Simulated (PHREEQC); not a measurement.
PHREEQC input (ion-association model, phreeqc.dat):

```
SOLUTION 1
  temp 35
  pressure 300
  units mmol/kgw
  pH 7 charge
  F 32.28
  N(-3) 0.64
  Si 0.21
END
```

Output (species under 1e-10 mol/kgw left out):

```
Initial solution 1.

-----------------------------Solution composition------------------------------

	Elements           Molality       Moles

	F                 3.228e-02   3.228e-02
	N(-3)             6.400e-04   6.400e-04
	Si                2.100e-04   2.100e-04

----------------------------Description of solution----------------------------

                                       pH  =   2.374      Charge balance
                                       pe  =   4.000
    Specific Conductance (µS/cm,  35°C)  = 2185
                        Density (g/cm³)  =   1.00721
                               Volume (L)  =   0.99350
                        Activity of water  =   0.999
                 Ionic strength (mol/kgw)  =   5.383e-03
                       Mass of water (kg)  =   1.000e+00
                 Total alkalinity (eq/kg)  =  -3.164e-02
                       Temperature (°C)  =  35.00
                           Pressure (atm)  = 300.00
                  Electrical balance (eq)  =  -1.781e-15
 Percent error, 100*(Cat-|An|)/(Cat+|An|)  =  -0.00
                               Iterations  =   9
                                  Total H  = 1.110458e+02
                                  Total O  = 5.550622e+01

----------------------------Distribution of species----------------------------

                                               Log       Log       Log    mole V
   Species          Molality    Activity  Molality  Activity     Gamma  cm³/mol

   H+              4.533e-03   4.222e-03    -2.344    -2.374    -0.031      0.00
   H2O             5.551e+01   9.994e-01     1.744    -0.000     0.000     17.89
F             3.228e-02
   HF              2.586e-02   2.589e-02    -1.587    -1.587     0.001     13.37
   F-              4.343e-03   4.010e-03    -2.362    -2.397    -0.035     -0.53
   HF2-            4.105e-04   3.795e-04    -3.387    -3.421    -0.034     22.48
   SiF6-2          2.100e-04   1.543e-04    -3.678    -3.812    -0.134     42.19
N(-3)         6.400e-04
   NH4+            6.400e-04   5.899e-04    -3.194    -3.229    -0.035     18.64
   NH3             1.457e-10   1.459e-10    -9.836    -9.836     0.001     25.13
Si            2.100e-04
   SiF6-2          2.100e-04   1.543e-04    -3.678    -3.812    -0.134     42.19
   H4SiO4          4.052e-10   4.057e-10    -9.392    -9.392     0.001     51.64

------------------------------Saturation indices-------------------------------

  Phase               SI** log IAP   log K(308 K, 300 atm)

  Chalcedony       -5.99     -9.39   -3.40  SiO2
  H2(g)           -12.82    -16.09   -3.27  H2
  H2O(g)           -1.16     -0.00    1.16  H2O
  NH3(g)          -11.30     -9.84    1.47  NH3
  O2(g)           -54.24    -57.35   -3.11  O2
  Quartz           -5.59     -9.39   -3.80  SiO2
  SiO2(a)          -6.68     -9.39   -2.71  SiO2

**For a gas, SI = log10(fugacity). Fugacity = pressure * phi / 1 atm.
  For ideal gases, phi = 1.
```

Precipitation was switched off in this run. Species that the database lacks are ignored. Under pressure, the constants of complexes without a molar volume in the database are unreliable. SiF6-2 is the database's only silicon fluoride. Rows of some solids may be left out of the saturation table. The pe isn't typed and stays at its default of 4, so the indices of metals, sulfur and redox gases mean little. The printed conductance leaves out ions that have no diffusion coefficient in the database. Solids whose constants lack an enthalpy keep their 25 °C log K in the table. Solids without a molar volume get a wrong pressure term in the table.
